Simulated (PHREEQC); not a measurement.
Part of a PHREEQC output (ion-association model, wateq4f.dat) (species under 1e-09 mol/kgw left out):

```
Initial solution 1.

-----------------------------Solution composition------------------------------

	Elements           Molality       Moles

	C(4)              7.300e-03   7.300e-03
	F                 2.300e-01   2.300e-01
	K                 7.300e-03   7.300e-03
	Na                2.300e-01   2.300e-01

----------------------------Description of solution----------------------------

                                       pH  =   7.904      Charge balance
                                       pe  =   4.000
                        Activity of water  =   0.992
                 Ionic strength (mol/kgw)  =   2.237e-01
                       Mass of water (kg)  =   1.000e+00
                 Total alkalinity (eq/kg)  =   7.300e-03
                       Total CO2 (mol/kg)  =   7.300e-03
                       Temperature (°C)  =  25.00
                  Electrical balance (eq)  =   2.260e-14
 Percent error, 100*(Cat-|An|)/(Cat+|An|)  =   0.00
                               Iterations  =   8
                                  Total H  = 1.110195e+02
                                  Total O  = 5.552799e+01

----------------------------Distribution of species----------------------------

                                               Log       Log       Log    mole V
   Species          Molality    Activity  Molality  Activity     Gamma  cm³/mol

   OH-             1.140e-06   7.955e-07    -5.943    -6.099    -0.156     (0)
   H+              1.574e-08   1.249e-08    -7.803    -7.904    -0.101      0.00
   H2O             5.551e+01   9.922e-01     1.744    -0.003     0.000     18.07
C(4)          7.300e-03
   HCO3-           6.616e-03   4.891e-03    -2.179    -2.311    -0.131     (0)
   NaHCO3          4.170e-04   4.391e-04    -3.380    -3.357     0.022     (0)
   CO2             1.314e-04   1.384e-04    -3.881    -3.859     0.022     (0)
   NaCO3-          7.387e-05   5.461e-05    -4.132    -4.263    -0.131     (0)
   CO3-2           6.150e-05   1.837e-05    -4.211    -4.736    -0.525     (0)
F             2.300e-01
   F-              2.168e-01   1.513e-01    -0.664    -0.820    -0.156     (0)
   NaF             1.320e-02   1.390e-02    -1.879    -1.857     0.022     (0)
   HF              2.691e-06   2.833e-06    -5.570    -5.548     0.022     (0)
   HF2-            2.356e-06   1.644e-06    -5.628    -5.784    -0.156     (0)
K             7.300e-03
   K+              7.300e-03   5.134e-03    -2.137    -2.290    -0.153     (0)
Na            2.300e-01
   Na+             2.163e-01   1.596e-01    -0.665    -0.797    -0.132     (0)
   NaF             1.320e-02   1.390e-02    -1.879    -1.857     0.022     (0)
   NaHCO3          4.170e-04   4.391e-04    -3.380    -3.357     0.022     (0)
   NaCO3-          7.387e-05   5.461e-05    -4.132    -4.263    -0.131     (0)

------------------------------Saturation indices-------------------------------

  Phase               SI** log IAP   log K(298 K,   1 atm)

  CO2(g)           -2.39     -3.86   -1.47  CO2
  H2(g)           -23.81    -26.96   -3.15  H2
  H2O(g)           -1.51     -0.00    1.51  H2O
  Nahcolite        -2.56     -3.11   -0.55  NaHCO3
  Natron           -5.05     -6.36   -1.31  Na2CO3:10H2O
  O2(g)           -35.58    -38.47   -2.89  O2
  Thermonatrite    -6.46     -6.33    0.12  Na2CO3:H2O
  Trona            -8.65     -9.44   -0.80  NaHCO3:Na2CO3:2H2O

**For a gas, SI = log10(fugacity). Fugacity = pressure * phi / 1 atm.
  For ideal gases, phi = 1.
```

### Question
What share of the C does its main species hold, and what mean charge does dissolved C carry?

### Answer
HCO3- holds 91 % of the C; over all its species the charge per C is -0.93.

Precipitation was switched off in this run. Rows of some solids may be left out of the saturation table. The pe isn't typed and stays at its default of 4, so the indices of metals, sulfur and redox gases mean little.
